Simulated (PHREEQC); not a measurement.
Make-up at 25 °C: 0.047 mol/kgw Na2S, 0.0017 mol/kgw NaHCO3 and 0.00038 mol/kgw NaAsO2. Closed to the air; pH follows from the charge balance.

Computed with PHREEQC (ion-association model, wateq4f.dat).

The pH is 12.34 and the ionic strength is 0.113 mol/kgw. The total alkalinity is 96.1 meq/kg.

```
species       molality  activity   log γ
------------  --------  --------  ------
Na+             0.0954    0.0740  -0.110
HS-             0.0303    0.0228  -0.124
OH-             0.0289    0.0217  -0.124
S-2             0.0166   0.00599  -0.442
CO3-2          0.00102  0.000381  -0.430
NaCO3-        0.000672  0.000524  -0.107
H2AsO3-       0.000322  0.000249  -0.111
AsS(OH)(HS)-   5.49e-5   4.26e-5  -0.110
HCO3-          4.78e-6   3.73e-6  -0.107
HAsO3-2        3.01e-6   1.08e-6  -0.444
H3AsO3         1.58e-7   1.62e-7   0.011
```

This is a speciation only: nothing precipitates in the calculation. With this much S-2 the pH rests on the database's HS-/S-2 constant; if that pK is higher, the solution is more alkaline. The database's pK near 12.9 for HS-/S-2 is now thought far too low, so its S-2 is overstated. The polysulfide entries of wateq4f.dat were taken out for this run.
